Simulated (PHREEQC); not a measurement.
PHREEQC input (Pitzer model, pitzer.dat):

```
SOLUTION 1
  temp 37
  units mol/kgw
  pH 7 charge
  Cl 1.1
  Na 1.106
  B 0.012
END
```

Output (species under 1e-10 mol/kgw left out):

```
Initial solution 1.

-----------------------------Solution composition------------------------------

	Elements           Molality       Moles

	B                 1.200e-02   1.200e-02
	Cl                1.100e+00   1.100e+00
	Na                1.106e+00   1.106e+00

----------------------------Description of solution----------------------------

                                       pH  =   8.803      Charge balance
                                       pe  =   4.000
    Specific Conductance (µS/cm,  37°C)  = 109768
                        Density (g/cm³)  =   1.03592
                               Volume (L)  =   1.02833
                        Activity of water  =   0.963
                 Ionic strength (mol/kgw)  =   1.106e+00
                       Mass of water (kg)  =   1.000e+00
                 Total alkalinity (eq/kg)  =   6.000e-03
                       Temperature (°C)  =  37.00
                  Electrical balance (eq)  =   2.069e-14
 Percent error, 100*(Cat-|An|)/(Cat+|An|)  =   0.00
                               Iterations  =  13
                         Gamma iterations  =   4
                      Osmotic coefficient  =   0.94387
                         Density of water  =   0.99332
                                  Total H  = 1.110543e+02
                                  Total O  = 5.554816e+01

----------------------------Distribution of species----------------------------

                                                    MacInnes  MacInnes
                                MacInnes       Log       Log       Log    mole V
   Species          Molality    Activity  Molality  Activity     Gamma  cm³/mol

   OH-             2.724e-05   1.468e-05    -4.565    -4.833    -0.269     -1.54
   H+              1.648e-09   1.573e-09    -8.783    -8.803    -0.020      0.00
   H2O             5.551e+01   9.630e-01     1.744    -0.016     0.000     18.14
B             1.200e-02
   B(OH)3          5.992e-03   5.906e-03    -2.222    -2.229    -0.006     40.02
   B(OH)4-         5.953e-03   2.086e-03    -2.225    -2.681    -0.455     (0)
   B3O3(OH)4-      1.581e-05   4.189e-06    -4.801    -5.378    -0.577     (0)
   B4O5(OH)4-2     2.022e-06   4.047e-08    -5.694    -7.393    -1.699     (0)
Cl            1.100e+00
   Cl-             1.100e+00   6.614e-01     0.041    -0.180    -0.221     19.25
Na            1.106e+00
   Na+             1.106e+00   7.954e-01     0.044    -0.099    -0.143      0.17

------------------------------Saturation indices-------------------------------

  Phase               SI** log IAP   log K(310 K,   1 atm)

  Borax            -4.05      8.41   12.46  Na2(B4O5(OH)4):8H2O
  Boric_acid,s     -2.20     -2.23   -0.03  B(OH)3
  H2O(g)           -1.22     -0.02    1.21  H2O
  Halite           -1.88     -0.28    1.60  NaCl
  NaB5O8:5H2O      -8.30     -2.41    5.89  NaB5O8:5H2O
  NaBO2:4H2O       -3.14      6.43    9.57  NaBO2:4H2O

**For a gas, SI = log10(fugacity). Fugacity = pressure * phi / 1 atm.
  For ideal gases, phi = 1.
```

Precipitation was switched off in this run. Complexes and solids missing from the database can't appear. In brines, pH and single-ion activities rest on the MacInnes convention. At this temperature some constants are extrapolated from 25 °C, and those without enthalpy data are left unchanged. Rows of some solids may be left out of the saturation table. The pe isn't typed and stays at its default of 4, so the indices of metals, sulfur and redox gases mean little. Solids whose constants lack an enthalpy keep their 25 °C log K in the table.
